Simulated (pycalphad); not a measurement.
All values are pycalphad results on the COST 507 light-alloy database (1999) (1 atm), not direct measurements. The data set is of 1999 and partly superseded. Diffusion is slow at the low end, where real alloys seldom reach equilibrium.

Molar enthalpy of Hf-42.45B (at.%) in equilibrium (SER reference):

| T (K) | H (kJ/mol) | phases |
|---|---|---|
| 3900 | 120.39 | liquid |
| 3700 | 112.66 | liquid |
| 3500 | 104.93 | liquid |
| 3300 | 97.20 | liquid |
| 3200 | 93.33 | liquid |
| 3100 | 80.21 | liquid + B2M |
| 2900 | 57.38 | liquid + B2M |
| 2700 | 40.07 | liquid + B2M |
| 2500 | 25.75 | liquid + B2M |
| 2300 | 3.05 | BM + liquid |
| 2100 | -13.90 | BM + bcc |
| 2000 | -18.26 | BM + hcp |
| 1900 | -21.77 | BM + hcp |
| 1700 | -28.60 | BM + hcp |
| 1500 | -35.17 | BM + hcp |
| 1300 | -41.47 | BM + hcp |
| 1100 | -47.47 | BM + hcp |
| 900 | -53.17 | BM + hcp |
| 700 | -58.51 | BM + hcp |
| 500 | -63.45 | BM + hcp |

Cooling from 3200 K to 2100 K, across the freezing range, releases 107.2 kJ/mol, or 999 J/g. The slope is 39 J/(mol K) in the liquid and 44 J/(mol K) just below the solidus, where it includes any heat of precipitation. Liquidus 3183 K, solidus 2154 K. Changes were sought between steps of 100 K, so a narrower field can be missed.

Database names, with the compositions (at.%) that they take in these runs: B2M: B 67 Hf 33; BM: Hf 50 B 50.
